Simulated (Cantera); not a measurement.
Fe + NH₃ + CO (metals in furnace atmospheres)

A closed system holds: 1 mol Fe, 5.9 mol NH₃, 0.55 mol CO, held at 0.00133 bar.

Equilibrium computed with Cantera from the NASA thermochemical tables; the gas is ideal and each condensed phase is pure. Candidate condensed phases: C, C₆H₆, C₇H₈, C₈H₁₈, Fe, Fe(CO)₅, FeO, Fe(OH)₂, Fe(OH)₃, Fe₂O₃, Fe₃O₄, H₂O; 140 gas species. Condensed phases not in the tables: cementite and carbon dissolved in iron. Kinetics and transport are ignored.

| T (K) | log p H₂ | log p N₂ | log p CO | log p CH₄ | log p H₂O | log p H | log p CO₂ | n C(graphite) | n Fe(α) | n Fe(γ) |
|---|---|---|---|---|---|---|---|---|---|---|
| 823 | -3.02 | -3.50 | -4.23 | -6.07 | -6.13 | -12.64 | -6.79 | 0.000475 | 1.00 | 0 |
| 873 | -3.02 | -3.50 | -4.23 | -6.47 | -6.54 | -11.84 | -7.32 | 0 | 1.00 | 0 |
| 923 | -3.02 | -3.50 | -4.23 | -6.84 | -6.89 | -11.12 | -7.79 | 0 | 1.00 | 0 |
| 973 | -3.02 | -3.50 | -4.23 | -7.17 | -7.21 | -10.48 | -8.21 | 0 | 1.00 | 0 |
| 1023 | -3.02 | -3.50 | -4.23 | -7.48 | -7.49 | -9.89 | -8.58 | 0 | 1.00 | 0 |
| 1073 | -3.02 | -3.50 | -4.23 | -7.78 | -7.73 | -9.36 | -8.90 | 0 | 1.00 | 0 |
| 1123 | -3.02 | -3.50 | -4.23 | -8.09 | -7.91 | -8.88 | -9.15 | 0 | 1.00 | 0 |
| 1173 | -3.02 | -3.50 | -4.23 | -8.43 | -8.02 | -8.44 | -9.33 | 0 | 1.00 | 0 |
| 1223 | -3.02 | -3.50 | -4.23 | -8.79 | -8.07 | -8.03 | -9.44 | 0 | 0 | 1.000 |
| 1273 | -3.02 | -3.50 | -4.23 | -9.14 | -8.10 | -7.66 | -9.52 | 0 | 0 | 1.000 |
| 1323 | -3.02 | -3.50 | -4.23 | -9.48 | -8.11 | -7.31 | -9.59 | 0 | 0 | 1.000 |
| 1373 | -3.02 | -3.50 | -4.23 | -9.80 | -8.12 | -6.99 | -9.64 | 0 | 0 | 1.000 |
| 1423 | -3.02 | -3.50 | -4.23 | -10.10 | -8.12 | -6.69 | -9.68 | 0 | 0 | 1.000 |
log p: log10 of the partial pressure in bar; n: condensed amount in mol.

At 823 K the condensed part is C(graphite) + Fe(α). From 873 K to 1173 K the condensed part is Fe(α). From 1223 K to 1423 K the condensed part is Fe(γ).
